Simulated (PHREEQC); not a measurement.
A solution holds 0.22 mol/kgw NaHCO3, 5.3e-05 mol/kgw Na2B4O7 and 0.01 mol/kgw LiCl, at 20 °C. Closed to the air; pH follows from the charge balance.

Model: ion-association model, wateq4f.dat, run in PHREEQC.

Each row changes one thing in this solution. Precipitation was switched off in this run.

| case | pH | ionic strength (mol/kgw) | Na+ (mol/kgw) | H3BO3 (mol/kgw) | H2BO3- (mol/kgw) |
|---|---|---|---|---|---|
| as made | 7.98 | 0.218 | 0.206 | 0.000197 | 1.52e-5 |
| LiCl left out | 7.98 | 0.208 | 0.206 | 0.000197 | 1.52e-5 |
| LiCl from 0.01 to 0.001 mol/kgw | 7.98 | 0.209 | 0.206 | 0.000197 | 1.52e-5 |
| diluted 2-fold with water | 8.07 | 0.112 | 0.106 | 9.76e-5 | 8.37e-6 |
| diluted 10-fold with water | 8.23 | 0.0230 | 0.0218 | 1.92e-5 | 2.00e-6 |
| Na2B4O7 from 5.3e-05 to 5.3e-06 mol/kgw | 7.97 | 0.218 | 0.206 | 1.97e-5 | 1.51e-6 |
| 0.22 mol/kgw KI added | 7.94 | 0.440 | 0.208 | 0.000196 | 1.62e-5 |
| NaHCO3 replaced by NaBr at the same molality | 9.00 | 0.230 | 0.220 | 0.000116 | 9.63e-5 |
